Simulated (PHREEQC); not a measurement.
PHREEQC input (ion-association model, phreeqc.dat):

```
SOLUTION 1
  temp 25
  units mol/kgw
  pH 7 charge
  Cl 0.003068
  Mg 0.0015
  C(4) 0.00083
  Na 0.00083
  K 6.8e-05
END
```

Output (species under 1e-10 mol/kgw left out):

```
Initial solution 1.

-----------------------------Solution composition------------------------------

	Elements           Molality       Moles

	C(4)              8.300e-04   8.300e-04
	Cl                3.068e-03   3.068e-03
	K                 6.800e-05   6.800e-05
	Mg                1.500e-03   1.500e-03
	Na                8.300e-04   8.300e-04

----------------------------Description of solution----------------------------

                                       pH  =   8.112      Charge balance
                                       pe  =   4.000
    Specific Conductance (µS/cm,  25°C)  = 441
                        Density (g/cm³)  =   0.99722
                               Volume (L)  =   1.00301
                        Activity of water  =   1.000
                 Ionic strength (mol/kgw)  =   5.368e-03
                       Mass of water (kg)  =   1.000e+00
                 Total alkalinity (eq/kg)  =   8.300e-04
                       Total CO2 (mol/kg)  =   8.300e-04
                       Temperature (°C)  =  25.00
                  Electrical balance (eq)  =   1.667e-17
 Percent error, 100*(Cat-|An|)/(Cat+|An|)  =   0.00
                               Iterations  =   7
                                  Total H  = 1.110132e+02
                                  Total O  = 5.550870e+01

----------------------------Distribution of species----------------------------

                                               Log       Log       Log    mole V
   Species          Molality    Activity  Molality  Activity     Gamma  cm³/mol

   OH-             1.418e-06   1.310e-06    -5.848    -5.883    -0.034     -4.06
   H+              8.290e-09   7.724e-09    -8.081    -8.112    -0.031      0.00
   H2O             5.551e+01   9.999e-01     1.744    -0.000     0.000     18.07
C(4)          8.300e-04
   HCO3-           7.958e-04   7.375e-04    -3.099    -3.132    -0.033     24.73
   CO2             1.279e-05   1.281e-05    -4.893    -4.892     0.001     34.43
   MgHCO3+         1.025e-05   9.476e-06    -4.989    -5.023    -0.034      5.51
   CO3-2           6.072e-06   4.477e-06    -5.217    -5.349    -0.132     -5.11
   MgCO3           4.686e-06   4.692e-06    -5.329    -5.329     0.001    -17.09
   NaHCO3          3.180e-07   3.184e-07    -6.498    -6.497     0.001      1.80
   NaCO3-          6.923e-08   6.402e-08    -7.160    -7.194    -0.034     -0.97
Cl            3.068e-03
   Cl-             3.068e-03   2.835e-03    -2.513    -2.547    -0.034     18.11
K             6.800e-05
   K+              6.800e-05   6.282e-05    -4.167    -4.202    -0.034      9.05
Mg            1.500e-03
   Mg+2            1.485e-03   1.098e-03    -2.828    -2.959    -0.131    -21.69
   MgHCO3+         1.025e-05   9.476e-06    -4.989    -5.023    -0.034      5.51
   MgCO3           4.686e-06   4.692e-06    -5.329    -5.329     0.001    -17.09
   MgOH+           5.560e-07   5.161e-07    -6.255    -6.287    -0.032     (0)
Na            8.300e-04
   Na+             8.296e-04   7.679e-04    -3.081    -3.115    -0.034     -1.42
   NaHCO3          3.180e-07   3.184e-07    -6.498    -6.497     0.001      1.80
   NaCO3-          6.923e-08   6.402e-08    -7.160    -7.194    -0.034     -0.97

------------------------------Saturation indices-------------------------------

  Phase               SI** log IAP   log K(298 K,   1 atm)

  CO2(g)           -3.42     -4.89   -1.47  CO2
  H2(g)           -24.27    -27.37   -3.10  H2
  H2O(g)           -1.50     -0.00    1.50  H2O
  Halite           -7.23     -5.66    1.57  NaCl
  O2(g)           -34.74    -37.63   -2.89  O2
  Sylvite          -7.65     -6.75    0.90  KCl

**For a gas, SI = log10(fugacity). Fugacity = pressure * phi / 1 atm.
  For ideal gases, phi = 1.
```

This is a speciation only: nothing precipitates in the calculation. Rows of some solids may be left out of the saturation table. The pe isn't typed and stays at its default of 4, so the indices of metals, sulfur and redox gases mean little.
